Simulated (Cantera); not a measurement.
Mixture: 8.15 % CH₄, 23.0 % O₂, 68.9 % N₂, equivalence ratio 0.71, at 3200000 Pa, adiabatic and at constant pressure. Ignition delay is the time to a rise of 400 K.

Computed with Cantera and GRI-Mech 3.0 (53 species, 325 reactions). The pressure lies above the range GRI-Mech 3.0 was tuned for (to about 10 atm).

Q: At T0 = 1325 K, what is the delay, and which 6 reactions control it most (d ln τ / d ln k, from doubling and halving each rate constant)?

A: The delay is 0.242 ms.
```json
[
 {"reaction": "2 CH3 (+M) <=> C2H6 (+M)", "d ln τ / d ln k": "0.53", "faster rate": "lengthens it"},
 {"reaction": "CH3 + HO2 <=> CH3O + OH", "d ln τ / d ln k": "-0.53", "faster rate": "shortens it"},
 {"reaction": "CH3 + O2 <=> CH3O + O", "d ln τ / d ln k": "-0.36", "faster rate": "shortens it"},
 {"reaction": "CH2O + O2 <=> HCO + HO2", "d ln τ / d ln k": "-0.28", "faster rate": "shortens it"},
 {"reaction": "CH3 + O2 <=> CH2O + OH", "d ln τ / d ln k": "-0.21", "faster rate": "shortens it"},
 {"reaction": "2 HO2 <=> H2O2 + O2", "d ln τ / d ln k": "0.19", "faster rate": "lengthens it"}
]
```
